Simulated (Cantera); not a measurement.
Cantera run:

```python
import numpy as np
import cantera as ct

gas_names = """
    H2O2 H2 NO2
""".split()
cond_names = """
    CrN(s) Cr2O3(s) Cr2O3(L)
""".split()


def load(file, names, dense=False):
    # The tables refer to 1 bar. Condensed volumes are neglected.
    table = {s.name: s for s in ct.Species.list_from_file(file)}
    out = []
    for n in names:
        d = dict(table[n].input_data)
        d["thermo"] = dict(d["thermo"], **{"reference-pressure": 1e5})
        if dense:
            d["equation-of-state"] = {"model": "constant-volume", "density": "1e6 g/cm^3"}
        out.append(ct.Species.from_dict(d))
    return out


species = {s.name: s for s in load("nasa_gas.yaml", gas_names) + load("nasa_condensed.yaml", cond_names)}
# Each term lists the table entries of one substance; the one whose range holds T is used.
reactions = {
    '4 CrN + 7 H2O2(g) = 7 H2(g) + 4 NO2(g) + 2 Cr2O3':
        [(-4, ['CrN(s)']), (-7, ['H2O2']), (7, ['H2']), (4, ['NO2']), (2, ['Cr2O3(s)', 'Cr2O3(L)'])],
}


def pick(names, T):
    return next(species[n] for n in names if species[n].thermo.min_temp <= T <= species[n].thermo.max_temp)


results = []
for label, terms in reactions.items():
    print(label)
    print("     T/K   dH/kJ  dS/(J/K)   dG/kJ   log10 K")
    for T in [748, 798, 848, 898, 948, 998, 1048, 1098, 1148, 1198]:
        used = [(nu, pick(names, T)) for nu, names in terms]
        dH = sum(nu * s.thermo.h(T) for nu, s in used) / 1e6
        dS = sum(nu * s.thermo.s(T) for nu, s in used) / 1e3
        dG = dH - T * dS / 1e3
        logK = -dG * 1e6 / (ct.gas_constant * T * np.log(10))
        results.append((label, T, dH, dS, dG, logK, [s.name for _, s in used]))
        print(f"{T:8g} {dH:8.1f} {dS:8.1f} {dG:8.1f} {logK:8.2f}")
```

Output:

```
4 CrN + 7 H2O2(g) = 7 H2(g) + 4 NO2(g) + 2 Cr2O3
     T/K   dH/kJ  dS/(J/K)   dG/kJ   log10 K
     748   -681.7    305.7   -910.4    63.57
     798   -679.5    308.6   -925.7    60.59
     848   -677.5    311.0   -941.2    57.98
     898   -675.6    313.1   -956.8    55.66
     948   -674.0    314.9   -972.5    53.59
     998   -672.5    316.5   -988.3    51.73
    1048   -671.1    317.8  -1004.2    50.05
    1098   -669.9    318.9  -1020.1    48.53
    1148   -668.9    319.9  -1036.1    47.14
    1198   -667.9    320.7  -1052.1    45.87
```

Standard-state values (1 bar) from the NASA 1993 polynomials, evaluated with Cantera. Condensed species are held in their standard states even where they would react or evaporate.
